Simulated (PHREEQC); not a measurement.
**Buffer with sulfide liquor**

Solution A (0.01 mol/kgw H3BO3, 0.0082 mol/kgw K2HPO4 and 0.00092 mol/kgw KCl) is mixed with solution B (0.0042 mol/kgw H2S, 0.00074 mol/kgw NaCl and 0.012 mol/kgw NaAsO2) at 25 °C; shares are by mass of water, 1 kg in all. No oxygen is let in. CO2 from the air is kept out. The run lets Arsenolite, As2S3(am), Halite precipitate or redissolve, and no other solid.

All values are PHREEQC results (ion-association model, wateq4f.dat), not measurements.

| share of solution B | pH | AsS(OH)(HS)- (mol/kgw) | H3BO3 (mol/kgw) | HPO4-2 (mol/kgw) | H2AsO3- (mol/kgw) | H2BO3- (mol/kgw) | H3AsO3 (mol/kgw) |
|---|---|---|---|---|---|---|---|
| 0 | 8.04 | 0 | 0.00931 | 0.00737 | 0 | 0.000694 | 0 |
| 0.1 | 8.34 | 0.000206 | 0.00784 | 0.00692 | 0.000152 | 0.00116 | 0.000842 |
| 0.2 | 8.59 | 0.000415 | 0.00634 | 0.00628 | 0.000479 | 0.00166 | 0.00151 |
| 0.3 | 8.79 | 0.000623 | 0.00495 | 0.00554 | 0.000998 | 0.00205 | 0.00198 |
| 0.4 | 8.96 | 0.000830 | 0.00371 | 0.00478 | 0.00170 | 0.00229 | 0.00227 |
| 0.5 | 9.13 | 0.00104 | 0.00264 | 0.00399 | 0.00259 | 0.00236 | 0.00237 |
| 0.6 | 9.29 | 0.00124 | 0.00174 | 0.00320 | 0.00365 | 0.00226 | 0.00230 |
| 0.7 | 9.47 | 0.00145 | 0.00102 | 0.00241 | 0.00489 | 0.00198 | 0.00206 |
| 0.8 | 9.68 | 0.00164 | 0.000483 | 0.00160 | 0.00631 | 0.00152 | 0.00164 |
| 0.9 | 9.96 | 0.00183 | 0.000144 | 0.000800 | 0.00788 | 0.000856 | 0.00109 |
| 1 | 10.34 | 0.00196 | 0 | 0 | 0.00950 | 0 | 0.000539 |

Species that the database lacks are ignored. The polysulfide entries of wateq4f.dat were taken out for this run. H3PO4, which wateq4f.dat lacks, is added to it with the constant of phreeqc.dat.
